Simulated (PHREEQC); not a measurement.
PHREEQC input (ion-association model, phreeqc.dat):

```
SOLUTION 1
  temp 25
  units mmol/kgw
  pH 7 charge
  C(4) 4.1
  Na 4.1
  N(-3) 0.045
END
```

Output (species under 1e-08 mol/kgw left out):

```
Initial solution 1.

-----------------------------Solution composition------------------------------

	Elements           Molality       Moles

	C(4)              4.100e-03   4.100e-03
	N(-3)             4.500e-05   4.500e-05
	Na                4.100e-03   4.100e-03

----------------------------Description of solution----------------------------

                                       pH  =   8.439      Charge balance
                                       pe  =   4.000
    Specific Conductance (µS/cm,  25°C)  = 375
                        Density (g/cm³)  =   0.99729
                               Volume (L)  =   1.00306
                        Activity of water  =   1.000
                 Ionic strength (mol/kgw)  =   4.191e-03
                       Mass of water (kg)  =   1.000e+00
                 Total alkalinity (eq/kg)  =   4.145e-03
                       Total CO2 (mol/kg)  =   4.100e-03
                       Temperature (°C)  =  25.00
                  Electrical balance (eq)  =   1.885e-15
 Percent error, 100*(Cat-|An|)/(Cat+|An|)  =   0.00
                               Iterations  =   8
                                  Total H  = 1.110166e+02
                                  Total O  = 5.551849e+01

----------------------------Distribution of species----------------------------

                                               Log       Log       Log    mole V
   Species          Molality    Activity  Molality  Activity     Gamma  cm³/mol

   OH-             2.984e-06   2.780e-06    -5.525    -5.556    -0.031     -4.07
   H2O             5.551e+01   9.999e-01     1.744    -0.000     0.000     18.07
C(4)          4.100e-03
   HCO3-           3.995e-03   3.731e-03    -2.399    -2.428    -0.030     24.72
   CO3-2           6.315e-05   4.808e-05    -4.200    -4.318    -0.118     -5.15
   CO2             3.051e-05   3.054e-05    -4.516    -4.515     0.000     34.43
   NaHCO3          7.998e-06   8.005e-06    -5.097    -5.097     0.000      1.80
   NaCO3-          3.663e-06   3.415e-06    -5.436    -5.467    -0.030     -0.98
N(-3)         4.500e-05
   NH4+            3.928e-05   3.655e-05    -4.406    -4.437    -0.031     17.99
   NH3             5.717e-06   5.722e-06    -5.243    -5.242     0.000     24.42
Na            4.100e-03
   Na+             4.088e-03   3.815e-03    -2.388    -2.418    -0.030     -1.43
   NaHCO3          7.998e-06   8.005e-06    -5.097    -5.097     0.000      1.80
   NaCO3-          3.663e-06   3.415e-06    -5.436    -5.467    -0.030     -0.98

------------------------------Saturation indices-------------------------------

  Phase               SI** log IAP   log K(298 K,   1 atm)

  CO2(g)           -3.05     -4.52   -1.47  CO2
  H2(g)           -24.93    -28.03   -3.10  H2
  H2O(g)           -1.50     -0.00    1.50  H2O
  NH3(g)           -7.04     -5.24    1.80  NH3
  O2(g)           -33.43    -36.32   -2.89  O2

**For a gas, SI = log10(fugacity). Fugacity = pressure * phi / 1 atm.
  For ideal gases, phi = 1.
```

No solid was allowed to form. Rows of some solids may be left out of the saturation table. The pe isn't typed and stays at its default of 4, so the indices of metals, sulfur and redox gases mean little.
